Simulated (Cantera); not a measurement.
## Adiabatic ignition

An adiabatic, constant-pressure homogeneous reactor starts with C₂H₄ : O₂ : N₂ = 1 : 6.82 : 25.6 (molar parts), equivalence ratio 0.44, at 1425 K and 1.30 bar.

Cantera simulation using GRI-Mech 3.0 (53 species, 325 reactions); the numbers are that mechanism's predictions, not measurements. GRI-Mech 3.0 was tuned for natural gas; its chemistry of ethylene as a main component is partial and can be far from experiment.

```
t (s)     T (K)  x C₂H₄   x O₂     x HO₂      x CO     x H₂O     x CH₄     x C₂H
--------  -----  ------  -----  --------  --------  --------  --------  --------
8.00e-6    1425  0.0299  0.204   1.37e-8   1.40e-8   7.04e-9  1.13e-10    <1e-12
3.44e-5    1427  0.0293  0.203  0.000232  0.000316  0.000199   5.23e-6  4.43e-10
0.000148   2193  <1e-12  0.112   7.17e-6    0.0125    0.0491    <1e-12    <1e-12
0.000635   2374  <1e-12  0.113   4.92e-6   0.00395    0.0552    <1e-12    <1e-12
0.00273    2389  <1e-12  0.112   5.28e-6   0.00298    0.0559    <1e-12    <1e-12
0.0117     2385  <1e-12  0.111   5.17e-6   0.00291    0.0560    <1e-12    <1e-12
0.0504     2373  <1e-12  0.108   4.91e-6   0.00277    0.0561    <1e-12    <1e-12
0.217      2369  <1e-12  0.107   4.81e-6   0.00272    0.0562    <1e-12    <1e-12
0.931      2369  <1e-12  0.107   4.81e-6   0.00272    0.0562    <1e-12    <1e-12
4.00       2369  <1e-12  0.107   4.81e-6   0.00272    0.0562    <1e-12    <1e-12
```
x: mole fraction; the columns are a selection and need not sum to one.

```yaml
time_of_steepest_temperature_rise: 49.7 µs
temperature at 4.00 s: 2369 K
equilibrium_temperature: 2369 K
x(C₂H₄) at 4.00 s: <1e-12 (gas-phase equilibrium <1e-12)
x(O₂) at 4.00 s: 0.107 (gas-phase equilibrium 0.107)
x(HO₂) at 4.00 s: 4.81e-6 (gas-phase equilibrium 4.81e-6)
```
